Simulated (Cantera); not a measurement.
Cantera with NASA thermochemical tables; ideal gases at 1 bar, condensed phases pure. Values are per mole of reaction as written; species without (g) are pure solids or liquids, kept so even where they would boil at 1 bar.

3 CsCl + NH₄Cl → 4 HCl(g) + N(g) + 3 Cs(g), with ΔH° = 1975.9 kJ and ΔS° = 1028.9 J/K at 300 K.

How far is the shortcut ΔG° ≈ ΔH°(300 K) − T·ΔS°(300 K) from the full temperature-dependent value at 375, 475, 575, 675, 775 K?


| T (K) | shortcut (kJ) | full (kJ) | difference (kJ) | difference in log10 K |
|---|---|---|---|---|
| 375 | 1590.1 | 1590.5 | -0.4 | 0.06 |
| 475 | 1487.2 | 1489.8 | -2.6 | 0.29 |
| 575 | 1384.3 | 1391.2 | -6.9 | 0.62 |
| 675 | 1281.4 | 1293.8 | -12.4 | 0.96 |
| 775 | 1178.5 | 1198.3 | -19.8 | 1.33 |
The shortcut ignores the heat-capacity change of the reaction.
